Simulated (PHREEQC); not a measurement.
PHREEQC input (ion-association model, wateq4f.dat):

```
SOLUTION 1
  temp 61
  units mmol/kgw
  pH 7 charge
  S(6) 10
  Zn 10
  B 0.18
  Cl 0.069
END
```

Output (species under 1e-10 mol/kgw left out):

```
Initial solution 1.

-----------------------------Solution composition------------------------------

	Elements           Molality       Moles

	B                 1.800e-04   1.800e-04
	Cl                6.900e-05   6.900e-05
	S(6)              1.000e-02   1.000e-02
	Zn                1.000e-02   1.000e-02

----------------------------Description of solution----------------------------

                                       pH  =   4.465      Charge balance
                                       pe  =   4.000
                        Activity of water  =   1.000
                 Ionic strength (mol/kgw)  =   2.571e-02
                       Mass of water (kg)  =   1.000e+00
                 Total alkalinity (eq/kg)  =  -6.900e-05
                       Temperature (°C)  =  61.00
                  Electrical balance (eq)  =   6.060e-15
 Percent error, 100*(Cat-|An|)/(Cat+|An|)  =   0.00
                               Iterations  =   8
                                  Total H  = 1.110130e+02
                                  Total O  = 5.554676e+01

----------------------------Distribution of species----------------------------

                                               Log       Log       Log    mole V
   Species          Molality    Activity  Molality  Activity     Gamma  cm³/mol

   H+              3.924e-05   3.424e-05    -4.406    -4.465    -0.059      0.00
   OH-             3.387e-09   2.857e-09    -8.470    -8.544    -0.074     (0)
   H2O             5.551e+01   9.997e-01     1.744    -0.000     0.000     18.33
B             1.800e-04
   H3BO3           1.800e-04   1.811e-04    -3.745    -3.742     0.003     (0)
   H2BO3-          6.534e-09   5.468e-09    -8.185    -8.262    -0.077     (0)
Cl            6.900e-05
   Cl-             6.644e-05   5.610e-05    -4.178    -4.251    -0.073     (0)
   ZnCl+           2.562e-06   2.170e-06    -5.591    -5.664    -0.072     (0)
   ZnOHCl          1.879e-10   1.890e-10    -9.726    -9.723     0.003     (0)
   ZnCl2           1.442e-10   1.450e-10    -9.841    -9.839     0.003     (0)
S(6)          1.000e-02
   SO4-2           6.256e-03   3.301e-03    -2.204    -2.481    -0.278     (0)
   ZnSO4           3.434e-03   3.454e-03    -2.464    -2.462     0.003     (0)
   Zn(SO4)2-2      1.396e-04   7.236e-05    -3.855    -4.140    -0.286     (0)
   HSO4-           3.127e-05   2.658e-05    -4.505    -4.575    -0.071     (0)
Zn            1.000e-02
   Zn+2            6.423e-03   3.486e-03    -2.192    -2.458    -0.265     (0)
   ZnSO4           3.434e-03   3.454e-03    -2.464    -2.462     0.003     (0)
   Zn(SO4)2-2      1.396e-04   7.236e-05    -3.855    -4.140    -0.286     (0)
   ZnCl+           2.562e-06   2.170e-06    -5.591    -5.664    -0.072     (0)
   ZnOH+           1.504e-06   1.276e-06    -5.823    -5.894    -0.071     (0)
   ZnOHCl          1.879e-10   1.890e-10    -9.726    -9.723     0.003     (0)
   ZnCl2           1.442e-10   1.450e-10    -9.841    -9.839     0.003     (0)

------------------------------Saturation indices-------------------------------

  Phase               SI** log IAP   log K(334 K,   1 atm)

  Bianchite        -3.16     -4.94   -1.78  ZnSO4:6H2O
  Goslarite        -3.24     -4.94   -1.70  ZnSO4:7H2O
  H2(g)           -16.93    -20.22   -3.29  H2
  H2O(g)           -0.68     -0.00    0.68  H2O
  O2(g)           -38.51    -41.57   -3.07  O2
  Zincite(c)       -2.94      6.47    9.41  ZnO
  Zincosite        -6.43     -4.94    1.49  ZnSO4
  Zn(OH)2-a        -5.98      6.47   12.45  Zn(OH)2
  Zn(OH)2-b        -5.28      6.47   11.75  Zn(OH)2
  Zn(OH)2-c        -5.73      6.47   12.20  Zn(OH)2
  Zn(OH)2-e        -5.03      6.47   11.50  Zn(OH)2
  Zn(OH)2-g        -5.24      6.47   11.71  Zn(OH)2
  Zn2(OH)2SO4      -5.97      1.53    7.50  Zn2(OH)2SO4
  Zn2(OH)3Cl      -10.97      4.23   15.20  Zn2(OH)3Cl
  Zn3O(SO4)2      -17.53     -3.41   14.12  ZnO:2ZnSO4
  Zn4(OH)6SO4     -13.92     14.48   28.40  Zn4(OH)6SO4
  Zn5(OH)8Cl2     -23.57     14.93   38.50  Zn5(OH)8Cl2
  ZnCl2           -16.61    -10.96    5.65  ZnCl2
  ZnMetal         -33.31    -10.46   22.85  Zn
  ZnO(a)           -4.84      6.47   11.31  ZnO
  ZnSO4:H2O        -3.53     -4.94   -1.41  ZnSO4:H2O

**For a gas, SI = log10(fugacity). Fugacity = pressure * phi / 1 atm.
  For ideal gases, phi = 1.
```

Precipitation was switched off in this run. Species that the database lacks are ignored. Away from 25 °C the constants follow the database's enthalpies or fits; those with neither stay at their 25 °C values. Rows of some solids may be left out of the saturation table. The pe isn't typed and stays at its default of 4, so the indices of metals, sulfur and redox gases mean little. Solids whose constants lack an enthalpy keep their 25 °C log K in the table.
